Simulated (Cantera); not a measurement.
Standard-state values (1 bar) from the NASA 1993 polynomials, evaluated with Cantera. Values are per mole of reaction as written; species without (g) are pure solids or liquids, kept so even where they would boil at 1 bar. VN, VO: taken at fixed stoichiometry.

Problem. Between 300 and 2000 K, where is each reaction favourable under standard conditions?
- N₂O(g) + VN → 3 N(g) + VO
- 3 N₂O(g) + 3 V₂O₄ → 5 O₃(g) + 6 VN

Solution. 
- N₂O(g) + VN → 3 N(g) + VO: ΔG° is 1049 kJ at 300 K and 596 kJ at 2000 K; it stays positive (K < 1). ΔH° is 1148 kJ and ΔS° 276 J/K at 2000 K.
- 3 N₂O(g) + 3 V₂O₄ → 5 O₃(g) + 6 VN: ΔG° is 3308 kJ at 300 K and 2816 kJ at 2000 K; it stays positive (K < 1). ΔH° is 2990 kJ and ΔS° 87 J/K at 2000 K.
